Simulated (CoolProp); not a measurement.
Saturation properties of CF3OCH3 (HFE-143m) (Tc = 377.9 K, pc = 36.45 bar, ω = 0.289).

The numbers come from the reference Helmholtz-energy equation of state, Akasaka 2012 in CoolProp.

```csv
T (K),p (bar),liquid density (kg/m³),vapour density (kg/m³),enthalpy of vaporisation (kJ/kg)
282.6,3.545,1142,17.03,190.8
288.2,4.246,1124,[?],186.3
293.8,5.047,1106,24.11,181.6
299.4,5.956,1088,28.47,176.8
305,[?],1069,33.47,[?]
310.6,8.138,1049,39.20,166.4
316.2,9.429,1028,45.76,160.7
321.8,10.87,1006,53.30,154.8
327.4,[?],982.8,61.96,148.4
333,[?],958.2,71.98,[?]
338.6,16.18,[?],83.63,134.3
344.2,18.32,903.4,[?],126.4
349.8,20.67,872.1,113.6,117.6
355.4,23.24,837.1,133.3,107.7
```

**Question.** Fill in the missing entries.

**Answer.** 
- 288.2, vapour density (kg/m³): 20.32
- 305, p (bar): 6.983
- 305, enthalpy of vaporisation (kJ/kg): 171.7
- 327.4, p (bar): 12.46
- 333, p (bar): 14.23
- 333, enthalpy of vaporisation (kJ/kg): 141.7
- 338.6, liquid density (kg/m³): 931.9
- 344.2, vapour density (kg/m³): 97.31

It boils at 249.6 K under 1 atm.
